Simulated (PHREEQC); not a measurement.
PHREEQC input (ion-association model, wateq4f.dat):

```
SOLUTION 1
  temp 69
  units mmol/kgw
  pH 7 charge
  S(6) 5.6
  Zn 5.5
  B 0.55
END
```

Output (species under 1e-08 mol/kgw left out):

```
Initial solution 1.

-----------------------------Solution composition------------------------------

	Elements           Molality       Moles

	B                 5.500e-04   5.500e-04
	S(6)              5.600e-03   5.600e-03
	Zn                5.500e-03   5.500e-03

----------------------------Description of solution----------------------------

                                       pH  =   3.971      Charge balance
                                       pe  =   4.000
                        Activity of water  =   1.000
                 Ionic strength (mol/kgw)  =   1.548e-02
                       Mass of water (kg)  =   1.000e+00
                 Total alkalinity (eq/kg)  =  -2.000e-04
                       Temperature (°C)  =  69.00
                  Electrical balance (eq)  =   1.835e-11
 Percent error, 100*(Cat-|An|)/(Cat+|An|)  =   0.00
                               Iterations  =   7
                                  Total H  = 1.110143e+02
                                  Total O  = 5.553027e+01

----------------------------Distribution of species----------------------------

                                               Log       Log       Log    mole V
   Species          Molality    Activity  Molality  Activity     Gamma  cm³/mol

   H+              1.201e-04   1.069e-04    -3.921    -3.971    -0.050      0.00
   H2O             5.551e+01   9.998e-01     1.744    -0.000     0.000     18.42
B             5.500e-04
   H3BO3           5.500e-04   5.520e-04    -3.260    -3.258     0.002     (0)
S(6)          5.600e-03
   SO4-2           3.818e-03   2.249e-03    -2.418    -2.648    -0.230     (0)
   ZnSO4           1.625e-03   1.631e-03    -2.789    -2.788     0.002     (0)
   HSO4-           8.042e-05   7.032e-05    -4.095    -4.153    -0.058     (0)
   Zn(SO4)2-2      3.823e-05   2.220e-05    -4.418    -4.654    -0.236     (0)
Zn            5.500e-03
   Zn+2            3.836e-03   2.303e-03    -2.416    -2.638    -0.222     (0)
   ZnSO4           1.625e-03   1.631e-03    -2.789    -2.788     0.002     (0)
   Zn(SO4)2-2      3.823e-05   2.220e-05    -4.418    -4.654    -0.236     (0)
   ZnOH+           4.957e-07   4.327e-07    -6.305    -6.364    -0.059     (0)

------------------------------Saturation indices-------------------------------

  Phase               SI** log IAP   log K(342 K,   1 atm)

  Bianchite        -3.51     -5.29   -1.78  ZnSO4:6H2O
  Goslarite        -3.64     -5.29   -1.65  ZnSO4:7H2O
  H2(g)           -15.94    -19.26   -3.32  H2
  H2O(g)           -0.52     -0.00    0.52  H2O
  O2(g)           -38.40    -41.49   -3.09  O2
  Zincite(c)       -3.78      5.30    9.08  ZnO
  Zincosite        -6.49     -5.29    1.20  ZnSO4
  Zn(OH)2-a        -7.15      5.30   12.45  Zn(OH)2
  Zn(OH)2-b        -6.45      5.30   11.75  Zn(OH)2
  Zn(OH)2-c        -6.90      5.30   12.20  Zn(OH)2
  Zn(OH)2-e        -6.20      5.30   11.50  Zn(OH)2
  Zn(OH)2-g        -6.41      5.30   11.71  Zn(OH)2
  Zn2(OH)2SO4      -7.48      0.02    7.50  Zn2(OH)2SO4
  Zn3O(SO4)2      -18.44     -5.27   13.18  ZnO:2ZnSO4
  Zn4(OH)6SO4     -17.77     10.63   28.40  Zn4(OH)6SO4
  ZnMetal         -32.93    -10.64   22.29  Zn
  ZnO(a)           -6.01      5.30   11.31  ZnO
  ZnSO4:H2O        -3.71     -5.29   -1.57  ZnSO4:H2O

**For a gas, SI = log10(fugacity). Fugacity = pressure * phi / 1 atm.
  For ideal gases, phi = 1.
```

No solid was allowed to form. Constants without temperature data keep their 25 °C values here. Rows of some solids may be left out of the saturation table. The pe isn't typed and stays at its default of 4, so the indices of metals, sulfur and redox gases mean little. Solids whose constants lack an enthalpy keep their 25 °C log K in the table.
